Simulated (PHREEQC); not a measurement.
PHREEQC input (ion-association model, phreeqc.dat):

```
SOLUTION 1
  temp 25
  units mol/kgw
  pH 7 charge
  Cl 0.052
  Zn 0.026
  Na 6.5e-05
  S(6) 0.023
END
```

Output:

```
Initial solution 1.

-----------------------------Solution composition------------------------------

	Elements           Molality       Moles

	Cl                5.200e-02   5.200e-02
	Na                6.500e-05   6.500e-05
	S(6)              2.300e-02   2.300e-02
	Zn                2.600e-02   2.600e-02

----------------------------Description of solution----------------------------

                                       pH  =   1.531      Charge balance
                                       pe  =   4.000
    Specific Conductance (µS/cm,  25°C)  = 16357
                        Density (g/cm³)  =   1.00177
                               Volume (L)  =   1.00403
                        Activity of water  =   0.998
                 Ionic strength (mol/kgw)  =   1.046e-01
                       Mass of water (kg)  =   1.000e+00
                 Total alkalinity (eq/kg)  =  -4.594e-02
                       Temperature (°C)  =  25.00
                  Electrical balance (eq)  =   5.938e-11
 Percent error, 100*(Cat-|An|)/(Cat+|An|)  =   0.00
                               Iterations  =   8
                                  Total H  = 1.110584e+02
                                  Total O  = 5.559822e+01

----------------------------Distribution of species----------------------------

                                               Log       Log       Log    mole V
   Species          Molality    Activity  Molality  Activity     Gamma  cm³/mol

   H+              3.576e-02   2.945e-02    -1.447    -1.531    -0.084      0.00
   OH-             4.524e-13   3.430e-13   -12.345   -12.465    -0.120     -3.72
   H2O             5.551e+01   9.978e-01     1.744    -0.001     0.000     18.07
Cl            5.200e-02
   Cl-             5.092e-02   3.887e-02    -1.293    -1.410    -0.117     18.35
   ZnCl+           1.011e-03   7.747e-04    -2.995    -3.111    -0.116    -14.09
   ZnCl2           3.078e-05   3.154e-05    -4.512    -4.501     0.010    102.03
   ZnCl3-          1.796e-06   1.375e-06    -5.746    -5.862    -0.116     16.45
   ZnCl4-2         7.227e-08   2.680e-08    -7.141    -7.572    -0.431    146.60
   ZnOHCl          3.153e-10   3.230e-10    -9.501    -9.491     0.010     (0)
H(0)          1.198e-14
   H2              5.992e-15   6.138e-15   -14.222   -14.212     0.010     28.61
Na            6.500e-05
   Na+             6.411e-05   5.017e-05    -4.193    -4.300    -0.106     -1.08
   NaSO4-          8.863e-07   6.962e-07    -6.052    -6.157    -0.105     16.38
   NaOH            1.680e-27   1.721e-27   -26.775   -26.764     0.010     (0)
O(0)          0.000e+00
   O2              0.000e+00   0.000e+00   -63.968   -63.958     0.010     30.40
S(6)          2.300e-02
   HSO4-           1.018e-02   7.927e-03    -1.992    -2.101    -0.109     40.54
   SO4-2           7.540e-03   2.769e-03    -2.123    -2.558    -0.435     15.61
   ZnSO4           4.692e-03   4.806e-03    -2.329    -2.318     0.010     21.71
   Zn(SO4)2-2      2.942e-04   1.082e-04    -3.531    -3.966    -0.435    -11.26
   NaSO4-          8.863e-07   6.962e-07    -6.052    -6.157    -0.105     16.38
Zn            2.600e-02
   Zn+2            1.997e-02   7.405e-03    -1.700    -2.130    -0.431    -24.67
   ZnSO4           4.692e-03   4.806e-03    -2.329    -2.318     0.010     21.71
   ZnCl+           1.011e-03   7.747e-04    -2.995    -3.111    -0.116    -14.09
   Zn(SO4)2-2      2.942e-04   1.082e-04    -3.531    -3.966    -0.435    -11.26
   ZnCl2           3.078e-05   3.154e-05    -4.512    -4.501     0.010    102.03
   ZnCl3-          1.796e-06   1.375e-06    -5.746    -5.862    -0.116     16.45
   ZnCl4-2         7.227e-08   2.680e-08    -7.141    -7.572    -0.431    146.60
   ZnOH+           3.533e-10   2.751e-10    -9.452    -9.560    -0.109     (0)
   ZnOHCl          3.153e-10   3.230e-10    -9.501    -9.491     0.010     (0)
   Zn(OH)2         1.045e-16   1.070e-16   -15.981   -15.970     0.010     (0)
   Zn(OH)3-        1.473e-26   1.147e-26   -25.832   -25.940    -0.109     (0)
   Zn(OH)4-2       1.675e-37   6.160e-38   -36.776   -37.210    -0.435     (0)

------------------------------Saturation indices-------------------------------

  Phase               SI** log IAP   log K(298 K,   1 atm)

  H2(g)           -11.11    -14.21   -3.10  H2
  H2O(g)           -1.50     -0.00    1.50  H2O
  Halite           -7.28     -5.71    1.57  NaCl
  O2(g)           -61.07    -63.96   -2.89  O2
  Zn(OH)2(e)      -10.57      0.93   11.50  Zn(OH)2

**For a gas, SI = log10(fugacity). Fugacity = pressure * phi / 1 atm.
  For ideal gases, phi = 1.
```

Precipitation was switched off in this run. Rows of some solids may be left out of the saturation table. The pe isn't typed and stays at its default of 4, so the indices of metals, sulfur and redox gases mean little.
